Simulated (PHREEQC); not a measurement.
## Brackish or sea water: speciation

A made-up water analysis in mg/kgw, 25 °C, pH 6.25, pe -1.3: Na 8750; K 410; Ca 174; Mg 350; Cl 14500; S(6) as SO4 882; Alkalinity as HCO3 127; Br 11.3; Fe(2) 10.3; Ba 2.75; Li 65.7; Sr 5.17; N(-3) as NH4 20.1.

Valence states are taken as typed.

Computed with PHREEQC (ion-association model, wateq4f.dat).

Each row changes one thing in this solution. No solid was allowed to form.

```csv
case,SO4-2 (mol/kgw),NaSO4- (mol/kgw),CO2 (mol/kgw),MgSO4 (mol/kgw),CaSO4 (mol/kgw),NaHCO3 (mol/kgw),SI of Siderite (FeCO3),SI of Celestite (SrSO4)
as made,0.00553,0.00228,0.00144,0.000983,0.000230,0.000170,-0.51,-1.13
pH from 6.25 to 6.75 at the same alkalinity,0.00553,0.00228,0.000454,0.000983,0.000230,0.000169,-0.01,-1.13
N(-3) from 20.1 to 60.3 mg/kgw,0.00551,0.00227,0.00144,0.000979,0.000229,0.000170,-0.51,-1.13
pH from 6.25 to 5.5 at the same alkalinity,0.00553,0.00228,0.00814,0.000983,0.000230,0.000171,-1.26,-1.13
```

Some of these states are supersaturated (in Barite, for instance).
